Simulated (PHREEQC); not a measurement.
Predominance of As at 10 °C: total As 2e-06 mol/kgw, in an inert sodium salt; pH is set by adding NaOH or an inert acid, and the ionic strength runs from 0.010 to 0.13 mol/kgw over the map. No CO2 enters from the air. The second axis is pe, inside the stability field of water, with full redox equilibrium. Only these solids could form: Arsenolite, As_native.  Each point names the form that holds most of the As.

All values are PHREEQC results (ion-association model, wateq4f.dat), not measurements.

### Question
At pe = 5, how does the predominant form change with pH (grid from 1 to 13, step 1)?

### Answer
H3AsO3 (aq) at pH 1 to 4; H2AsO4- at pH 5 to 7; HAsO4-2 at pH 8 to 11; AsO4-3 at pH 12 to 13.

### Question
At pe = -4, how does the predominant form change with pH (grid from 5 to 13, step 1)?

### Answer
As_native (solid) at pH 5 to 6; H3AsO3 (aq) at pH 7 to 9; HAsO4-2 at pH 10 to 11; AsO4-3 at pH 12 to 13.

Phases and species missing from the database can't appear, and slow reactions may keep a real system off this map. At this temperature some constants are extrapolated from 25 °C, and those without enthalpy data are left unchanged.
